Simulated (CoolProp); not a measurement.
Properties of CF3OCH3 (HFE-143m) along the isobar 107 kPa (Tc = 377.9 K, pc = 3645 kPa, ω = 0.289).

The numbers come from the reference Helmholtz-energy equation of state, Akasaka 2012 in CoolProp.

```
T (K)  phase  cp (kJ/(kg K))  cv (kJ/(kg K))  isothermal compressibility (1/MPa)  fugacity coefficient
-----  -----  --------------  --------------  ----------------------------------  --------------------
275.1    gas          0.9056          0.8046                               9.697                0.9655
283.4    gas          0.9166          0.8179                               9.657                0.9691
291.8    gas          0.9283          0.8316                               9.623                0.9723
300.1    gas          0.9404          0.8452                               9.594                0.9751
308.4    gas          0.9527          0.8589                               9.569                0.9774
316.7    gas          0.9654          0.8727                               9.547                0.9795
325      gas          0.9782          0.8864                               9.528                0.9814
333.4    gas          0.9912          0.9004                               9.512                0.9830
341.7    gas           1.004          0.9141                               9.497                0.9844
350      gas           1.017          0.9277                               9.484                0.9857
358.3    gas           1.030          0.9413                               9.473                0.9869
366.6    gas           1.043          0.9548                               9.462                0.9879
375      gas           1.056          0.9683                               9.453                0.9888
383.3    gas           1.069          0.9815                               9.445                0.9897
```
